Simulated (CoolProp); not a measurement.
A single-stage vapour-compression cycle with the fluid: evaporating at 301.15 K (dew point), condensing at 352.15 K (bubble point), superheat 2 K, subcooling 5 K, compressor efficiency 0.8, no pressure losses. The same conditions are run with several fluids, on thermodynamics alone (safety and materials aside).

The numbers come from the reference Helmholtz-energy equation of state of each fluid (n-pentane: Thol 2019; R245fa: Akasaka 2015; c-C4F8 (RC318): Platzer 1990; isopentane: Lemmon 2006; R1233zd(E): Akasaka 2022; R134a: Tillner-Roth 1994) in CoolProp. The equations of Platzer and Polt are older, rougher fits.

```tsv
fluid	cooling COP	pressure ratio	discharge temperature (K)	refrigerating effect (kJ/kg)	volumetric capacity (kJ/m³)
n-pentane	3.86	(withheld)	352.1	255	577
R245fa	3.73	4.64	352.2	127	1190
c-C4F8 (RC318)	2.91	3.82	352.1	49.8	(withheld)
isopentane	3.80	4.38	352.1	235	717
R1233zd(E)	3.85	4.44	354.8	134	1060
R134a	3.27	3.55	363.7	(withheld)	(withheld)
```

**Question.** Fill in the missing entries.

**Answer.** 
- n-pentane, pressure ratio: 4.70
- c-C4F8 (RC318), volumetric capacity (kJ/m³): 1520
- R134a, refrigerating effect (kJ/kg): 105
- R134a, volumetric capacity (kJ/m³): 3670

The compression ends wet for: n-pentane; R245fa; c-C4F8 (RC318); isopentane.
